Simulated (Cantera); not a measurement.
A closed system holds: 1 mol CHF₃, 2.9 mol H₂, held at 1027 °C and 0.100 bar.

These are equilibrium values from Cantera (NASA tables, ideal gas, pure condensed phases), not measurements of a reactor. Candidate condensed phases: C, C₆H₆, C₇H₈, C₈H₁₈; 95 gas species. Equilibrium is a limit: real reactors are often held back by kinetics, nucleation or transport.

Base state: HF 0.612, H₂ 0.388, CH₄ 0.000118 (mole fractions); condensed: C(graphite).

### Question
What changes in the equilibrium state with this change: H₂ from 2.9 to 0.11 mol?

### Answer
| species | before | after |
|---|---|---|
| HF | 0.612 | 0.733 |
| CF₄ | <1e-9 | 0.267 |
| H₂ | 0.388 | 6.87e-9 |
| CH₄ | 0.000118 | <1e-9 |
| C(graphite), mol | 0.999 | 0.555 |
Gases not in the tables: C₂F₆ and larger saturated fluorocarbons.

### Question
What changes in the equilibrium state with this change: CHF₃ replaced by CH₃Cl?

### Answer
```tsv
species	before	after
H₂	0.388	0.795
HCl	0	0.204
CH₄	0.000118	0.000497
HF	0.612	0
C(graphite), mol	0.999	0.998
```
